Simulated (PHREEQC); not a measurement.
Consider water at 25 °C with 2.4 mmol/kgw H3PO4, 42 mmol/kgw Na2CO3 and 2.9 mmol/kgw NaCl. Closed to the air; pH follows from the charge balance.

The numbers come from PHREEQC with the ion-association model, phreeqc.dat.

Problem. The ionic strength comes out as 0.100 mol/kgw. What activity coefficients do NaCO3-, PO4-3, Cl-, NaHPO4-, HCO3- get?

Solution. NaCO3- 0.78, PO4-3 0.094, Cl- 0.77, NaHPO4- 0.79, HCO3- 0.79.

This is a speciation only: nothing precipitates in the calculation.
